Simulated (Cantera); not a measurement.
An adiabatic, constant-pressure homogeneous reactor starts with CH₃OH : O₂ : N₂ = 1 : 1.58 : 5.94 (molar parts), equivalence ratio 0.95, at 1200 K and 24.7 atm. Integrator tolerance rtol = 1e-08.

Computed with Cantera and GRI-Mech 3.0 (53 species, 325 reactions). GRI-Mech 3.0 was tuned for natural gas; its chemistry of methanol as a main component is partial and can be far from experiment. The pressure lies above the range GRI-Mech 3.0 was tuned for (to about 10 atm).

| quantity | before | after |
|---|---|---|
| time of steepest temperature rise | 0.804 ms | 2.04 ms |
| temperature at 0.700 s | 2752 K | 2689 K |
| equilibrium temperature | 2752 K | 2689 K |
| x(CH₃OH) at 0.700 s | <1e-12 (gas-phase equilibrium <1e-12) | <1e-12 (gas-phase equilibrium <1e-12) |
| x(O₂) at 0.700 s | 0.0144 (gas-phase equilibrium 0.0144) | 0.0172 (gas-phase equilibrium 0.0172) |
| x(CH₂O) at 0.700 s | 1.18e-9 (gas-phase equilibrium 1.18e-9) | 5.23e-10 (gas-phase equilibrium 5.23e-10) |
| x(NO₂) at 0.700 s | 7.48e-6 (gas-phase equilibrium 7.48e-6) | 4.41e-6 (gas-phase equilibrium 4.41e-6) |
| x(H₂O₂) at 0.700 s | 1.43e-6 (gas-phase equilibrium 1.43e-6) | 6.99e-7 (gas-phase equilibrium 6.99e-7) |
| x(CH₃) at 0.700 s | <1e-12 (gas-phase equilibrium <1e-12) | <1e-12 (gas-phase equilibrium <1e-12) |
| x(C₂H₂) at 0.700 s | <1e-12 (gas-phase equilibrium <1e-12) | <1e-12 (gas-phase equilibrium <1e-12) |

Q: Which change was made?
A) CH3OH 1 to 0.65 parts
B) initial temperature 1200 to 1648 K
C) pressure from 24.7 atm to 6.51 atm
D) N2 5.94 to 15 parts

A: C, pressure from 24.7 atm to 6.51 atm
